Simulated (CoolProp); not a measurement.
A single-stage vapour-compression cycle with 1-butene: evaporating at 300.15 K (dew point), condensing at 346.15 K (bubble point), superheat 2 K, subcooling 0 K, compressor efficiency 0.6, no pressure losses. Each further row changes one setting.

Computed with CoolProp (reference Helmholtz-energy equation of state, Lemmon 2005). It is a short technical equation, of lower accuracy than the large ones.

```json
[
 {"case": "as stated", "cooling COP": "___", "pressure ratio": "3.25", "discharge temperature (K)": "361.2", "refrigerating effect (kJ/kg)": "248", "volumetric capacity (kJ/m³)": "1920"},
 {"case": "evaporating temperature 305.15 K", "cooling COP": "3.57", "pressure ratio": "___", "discharge temperature (K)": "___", "refrigerating effect (kJ/kg)": "___", "volumetric capacity (kJ/m³)": "2260"},
 {"case": "condensing temperature 341.15 K", "cooling COP": "3.55", "pressure ratio": "2.91", "discharge temperature (K)": "355.5", "refrigerating effect (kJ/kg)": "261", "volumetric capacity (kJ/m³)": "2020"},
 {"case": "subcooling 5 K", "cooling COP": "3.22", "pressure ratio": "3.25", "discharge temperature (K)": "361.2", "refrigerating effect (kJ/kg)": "261", "volumetric capacity (kJ/m³)": "2020"},
 {"case": "superheat 12 K", "cooling COP": "___", "pressure ratio": "3.25", "discharge temperature (K)": "371.4", "refrigerating effect (kJ/kg)": "265", "volumetric capacity (kJ/m³)": "___"},
 {"case": "compressor efficiency 0.5", "cooling COP": "2.55", "pressure ratio": "3.25", "discharge temperature (K)": "___", "refrigerating effect (kJ/kg)": "248", "volumetric capacity (kJ/m³)": "1920"}
]
```

Q: Fill in the missing entries.

A: 
- as stated, cooling COP: 3.06
- evaporating temperature 305.15 K, pressure ratio: 2.81
- evaporating temperature 305.15 K, discharge temperature (K): 359.3
- evaporating temperature 305.15 K, refrigerating effect (kJ/kg): 254
- superheat 12 K, cooling COP: 3.11
- superheat 12 K, volumetric capacity (kJ/m³): 1960
- compressor efficiency 0.5, discharge temperature (K): 369.2
